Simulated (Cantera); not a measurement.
Charge: 1 mol SiO2, a varied amount of C, 0.69 mol H2, held at 18.0 Pa.

These are equilibrium values from Cantera (NASA tables, ideal gas, pure condensed phases), not measurements of a reactor. Candidate condensed phases: C, C6H6, C7H8, C8H18, H2O, Si, SiC, SiO2; 123 gas species. Mutual solubility and eutectic melting of coexisting phases are not modelled. The tables hold silica as quartz up to 1696 K and as liquid above; real silica turns to tridymite and cristobalite and melts near 1996 K. Rates play no part.

Problem. What condenses at these points (T in K, n(C) in mol): (2098, 3.6); (2098, 2.1); (2398, 1.6); (1498, 2.1); (2598, 1.2); (2498, 3.6); (1698, 1.6); (1398, 2.1)?

Solution. 
```tsv
T (K)	n(C) in mol	condensed phases	Si condensed (%)
2098	3.6	C + SiC	78.2
2098	2.1	SiC	23.7
2398	1.6	gas only	0.0
1498	2.1	SiC	55.0
2598	1.2	gas only	0.0
2498	3.6	C	0.0
1698	1.6	SiC	29.9
1398	2.1	SiC + SiO2	79.1
```
